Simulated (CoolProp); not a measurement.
The fluid at 301.15 K and 6.5 MPa is throttled through a valve to 0.871 MPa with no heat exchange. The same conditions are run with several fluids, on thermodynamics alone (safety and materials aside).

The numbers come from the reference Helmholtz-energy equation of state of each fluid (R1132(E): Akasaka 2024; c-C4F8 (RC318): Platzer 1990; R1234ze(E): Thol 2016; n-nonane: Lemmon 2006; vinyl chloride: Thol 2022) in CoolProp. The equations of Platzer and Polt are older, rougher fits.

| fluid | temperature change (K) | final phase | final density (kg/m³) |
|---|---|---|---|
| R1132(E) | ? | two-phase, vapour fraction 0.186 | ? |
| c-C4F8 (RC318) | ? | liquid | 1490 |
| R1234ze(E) | ? | liquid | ? |
| n-nonane | +2.4 | liquid | 711 |
| vinyl chloride | +1.5 | liquid | 892 |

Q: Fill in the missing entries.

A: 
- R1132(E), temperature change (K): -25.9
- R1132(E), final density (kg/m³): 137
- c-C4F8 (RC318), temperature change (K): +0.8
- R1234ze(E), temperature change (K): +0.6
- R1234ze(E), final density (kg/m³): 1150
